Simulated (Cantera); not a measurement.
Silicon carbide growth: SiH₄ + C₂H₄ + H₂

Feed: 1 mol SiH₄, a varied amount of C₂H₄, 460 mol H₂, equilibrated at 0.250 bar.

Equilibrium computed with Cantera from the NASA thermochemical tables; the gas is ideal and each condensed phase is pure. Candidate condensed phases: C, C₆H₆, C₇H₈, C₈H₁₈, Si, SiC; 87 gas species. Mutual solubility and eutectic melting of coexisting phases are not modelled. The numbers say what is thermodynamically allowed, not how fast it happens.

**Question.** Map the stable condensed phases over T = 1475, 1525, 1575, 1625, 1675, 1725, 1775, 1825, 1875, 1925, 1975, 2025, 2075, 2125 K and n(C₂H₄) in mol = 0.0098, 0.015, 0.024, 0.038, 0.06, 0.095, 0.15, 0.24, 0.37, 0.58, 0.92, 1.4.

**Answer.** 
```
T in K \ n(C₂H₄) in mol
         0.0098  0.015  0.024  0.038   0.06  0.095   0.15   0.24   0.37   0.58   0.92    1.4
   2125       A      B      B      B      B      B      B      B      C      C      C      D
   2075       B      B      B      B      B      B      B      B      C      C      C      D
   2025       B      B      B      B      B      B      B      B      B      C      C      D
   1975       B      B      B      B      B      B      B      B      B      C      D      D
   1925       B      B      B      B      B      B      B      B      B      C      D      D
   1875       B      B      B      B      B      B      B      B      B      C      D      D
   1825       B      B      B      B      B      B      B      B      B      C      D      D
   1775       B      B      B      B      B      B      B      B      B      C      D      D
   1725       B      B      B      B      B      B      B      B      B      C      D      D
   1675       B      B      B      B      B      B      B      B      B      C      D      D
   1625       B      B      B      B      B      B      B      B      B      C      D      D
   1575       B      B      B      B      B      B      B      B      B      C      D      D
   1525       B      B      B      B      B      B      B      B      B      C      D      D
   1475       B      B      B      B      B      B      B      B      B      C      D      D
```
A: Si; B: Si + SiC; C: SiC; D: C + SiC.
